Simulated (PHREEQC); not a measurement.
PHREEQC input (ion-association model, wateq4f.dat):

```
SOLUTION 1
  temp 25
  units mol/kgw
  pH 7 charge
  N(5) 0.0034
  Pb 0.0017
  As(5) 0.0032
  Cl 0.00018
  Zn 9e-05
END
```

Output (species under 1e-10 mol/kgw left out):

```
Initial solution 1.

-----------------------------Solution composition------------------------------

	Elements           Molality       Moles

	As(5)             3.200e-03   3.200e-03
	Cl                1.800e-04   1.800e-04
	N(5)              3.400e-03   3.400e-03
	Pb                1.700e-03   1.700e-03
	Zn                9.000e-05   9.000e-05

----------------------------Description of solution----------------------------

                                       pH  =   2.672      Charge balance
                                       pe  =   4.000
                        Activity of water  =   1.000
                 Ionic strength (mol/kgw)  =   7.550e-03
                       Mass of water (kg)  =   1.000e+00
                 Total alkalinity (eq/kg)  =  -3.200e-03
                       Temperature (°C)  =  25.00
                  Electrical balance (eq)  =   2.233e-17
 Percent error, 100*(Cat-|An|)/(Cat+|An|)  =   0.00
                               Iterations  =  10
                                  Total H  = 1.110220e+02
                                  Total O  = 5.552922e+01

----------------------------Distribution of species----------------------------

                                               Log       Log       Log    mole V
   Species          Molality    Activity  Molality  Activity     Gamma  cm³/mol

   H+              2.308e-03   2.128e-03    -2.637    -2.672    -0.035      0.00
   H2O             5.551e+01   9.998e-01     1.744    -0.000     0.000     18.07
As(5)         3.200e-03
   H2AsO4-         2.307e-03   2.106e-03    -2.637    -2.677    -0.040     (0)
   H3AsO4          8.926e-04   8.941e-04    -3.049    -3.049     0.001     (0)
   HAsO4-2         9.864e-08   6.849e-08    -7.006    -7.164    -0.158     (0)
Cl            1.800e-04
   Cl-             1.722e-04   1.570e-04    -3.764    -3.804    -0.040     (0)
   PbCl+           7.777e-06   7.099e-06    -5.109    -5.149    -0.040     (0)
   ZnCl+           2.940e-08   2.683e-08    -7.532    -7.571    -0.040     (0)
   PbCl2           1.763e-09   1.766e-09    -8.754    -8.753     0.001     (0)
N(5)          3.400e-03
   NO3-            3.344e-03   3.044e-03    -2.476    -2.517    -0.041     (0)
   PbNO3+          5.603e-05   5.114e-05    -4.252    -4.291    -0.040     (0)
Pb            1.700e-03
   Pb+2            1.636e-03   1.136e-03    -2.786    -2.945    -0.158     (0)
   PbNO3+          5.603e-05   5.114e-05    -4.252    -4.291    -0.040     (0)
   PbCl+           7.777e-06   7.099e-06    -5.109    -5.149    -0.040     (0)
   PbOH+           1.140e-08   1.041e-08    -7.943    -7.983    -0.040     (0)
   PbCl2           1.763e-09   1.766e-09    -8.754    -8.753     0.001     (0)
   Pb2OH+3         6.016e-10   2.647e-10    -9.221    -9.577    -0.357     (0)
Zn            9.000e-05
   Zn+2            8.997e-05   6.350e-05    -4.046    -4.197    -0.151     (0)
   ZnCl+           2.940e-08   2.683e-08    -7.532    -7.571    -0.040     (0)

------------------------------Saturation indices-------------------------------

  Phase               SI** log IAP   log K(298 K,   1 atm)

  As2O5(cr)       -14.32     -6.10    8.23  As2O5
  Cotunnite        -5.78    -10.55   -4.77  PbCl2
  H2(g)           -13.34    -16.49   -3.15  H2
  H2O(g)           -1.51     -0.00    1.51  H2O
  Litharge        -10.32      2.40   12.72  PbO
  Massicot        -10.51      2.40   12.91  PbO
  Minium          -53.15     20.54   73.69  Pb3O4
  O2(g)           -56.50    -59.39   -2.89  O2
  Pb(OH)2          -5.75      2.40    8.15  Pb(OH)2
  Pb2O(OH)2       -21.40      4.80   26.20  PbO:Pb(OH)2
  Pb2O3           -42.90     18.14   61.04  Pb2O3
  Pb3(AsO4)2       -5.72    -41.12  -35.40  Pb3(AsO4)2
  PbMetal         -15.21    -10.94    4.27  Pb
  PbO:0.3H2O      -10.58      2.40   12.98  PbO:0.33H2O
  Plattnerite     -33.56     15.74   49.30  PbO2
  Zincite(c)       -9.99      1.15   11.14  ZnO
  Zn(NO3)2:6H2O   -12.67     -9.23    3.44  Zn(NO3)2:6H2O
  Zn(OH)2-a       -11.30      1.15   12.45  Zn(OH)2
  Zn(OH)2-b       -10.60      1.15   11.75  Zn(OH)2
  Zn(OH)2-c       -11.05      1.15   12.20  Zn(OH)2
  Zn(OH)2-e       -10.35      1.15   11.50  Zn(OH)2
  Zn(OH)2-g       -10.56      1.15   11.71  Zn(OH)2
  Zn2(OH)3Cl      -19.38     -4.18   15.20  Zn2(OH)3Cl
  Zn5(OH)8Cl2     -45.72     -7.22   38.50  Zn5(OH)8Cl2
  ZnCl2           -18.84    -11.81    7.03  ZnCl2
  ZnMetal         -37.95    -12.20   25.76  Zn
  ZnO(a)          -10.16      1.15   11.31  ZnO

**For a gas, SI = log10(fugacity). Fugacity = pressure * phi / 1 atm.
  For ideal gases, phi = 1.
```

Precipitation was switched off in this run. Complexes and solids missing from the database can't appear. The database has no arsenate complexes of Pb, Zn. Rows of some solids may be left out of the saturation table. The pe isn't typed and stays at its default of 4, so the indices of metals, sulfur and redox gases mean little.
